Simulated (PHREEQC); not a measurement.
PHREEQC input (ion-association model, wateq4f.dat):

```
SOLUTION 1
  temp 5
  units mol/kgw
  pH 7 charge
  F 0.253
  Cs 0.003
END
```

Output (species under 1e-10 mol/kgw left out):

```
Initial solution 1.

-----------------------------Solution composition------------------------------

	Elements           Molality       Moles

	Cs                3.000e-03   3.000e-03
	F                 2.530e-01   2.530e-01

----------------------------Description of solution----------------------------

                                       pH  =   1.974      Charge balance
                                       pe  =   4.000
                        Activity of water  =   0.997
                 Ionic strength (mol/kgw)  =   1.476e-02
                       Mass of water (kg)  =   1.000e+00
                 Total alkalinity (eq/kg)  =  -2.500e-01
                       Temperature (°C)  =   5.00
                  Electrical balance (eq)  =  -1.918e-11
 Percent error, 100*(Cat-|An|)/(Cat+|An|)  =  -0.00
                               Iterations  =   9
                                  Total H  = 1.112624e+02
                                  Total O  = 5.550622e+01

----------------------------Distribution of species----------------------------

                                               Log       Log       Log    mole V
   Species          Molality    Activity  Molality  Activity     Gamma  cm³/mol

   H+              1.176e-02   1.062e-02    -1.930    -1.974    -0.044      0.00
   H2O             5.551e+01   9.966e-01     1.744    -0.001     0.000     18.02
Cs            3.000e-03
   Cs+             3.000e-03   2.665e-03    -2.523    -2.574    -0.051     (0)
F             2.530e-01
   HF              1.096e-01   1.099e-01    -0.960    -0.959     0.001     (0)
   H2F2            6.246e-02   6.267e-02    -1.204    -1.203     0.001     (0)
   F-              1.099e-02   9.737e-03    -1.959    -2.012    -0.053     (0)
   HF2-            3.766e-03   3.335e-03    -2.424    -2.477    -0.053     (0)

------------------------------Saturation indices-------------------------------

  Phase               SI** log IAP   log K(278 K,   1 atm)

  H2(g)           -11.95    -15.01   -3.06  H2
  H2O(g)           -2.07     -0.00    2.06  H2O
  O2(g)           -66.58    -69.29   -2.71  O2

**For a gas, SI = log10(fugacity). Fugacity = pressure * phi / 1 atm.
  For ideal gases, phi = 1.
```

Precipitation was switched off in this run. wateq4f.dat counts part of the HF as a dimer, H2F2, which phreeqc.dat doesn't know; its constant is uncertain. Away from 25 °C the constants follow the database's enthalpies or fits; those with neither stay at their 25 °C values. Rows of some solids may be left out of the saturation table. The pe isn't typed and stays at its default of 4, so the indices of metals, sulfur and redox gases mean little. Solids whose constants lack an enthalpy keep their 25 °C log K in the table.
